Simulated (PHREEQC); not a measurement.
**Brine**

Make-up at 25 °C: 2.2 mol/kgw H2SO4, 0.065 mol/kgw H3BO3 and 0.83 mol/kgw KBr. Closed to the air; pH follows from the charge balance.

Computed with PHREEQC (Pitzer model, pitzer.dat).

Each row changes one thing in this solution. Precipitation was switched off in this run.

```
case                               pH  ionic strength (mol/kgw)  B(OH)4- (mol/kgw)  SI of Boric_acid,s (B(OH)3)  SI of KB5O8:4H2O (KB5O8:4H2O)
------------------------------  -----  ------------------------  -----------------  ---------------------------  -----------------------------
as made                         -0.87                      3.64           1.94e-11                        -1.25                         -11.93
H2SO4 left out                   5.14                     0.830            6.96e-6                        -1.26                          -6.22
H2SO4 from 2.2 to 1.1 mol/kgw   -0.28                      2.32           4.89e-11                        -1.25                         -11.52
H2SO4 from 2.2 to 2.42 mol/kgw  -0.98                      3.88           1.65e-11                        -1.25                         -12.00
diluted 10-fold with water       0.67                     0.412           3.09e-11                        -2.17                         -16.21
```

Species that the database lacks are ignored. In brines, pH and single-ion activities rest on the MacInnes convention.
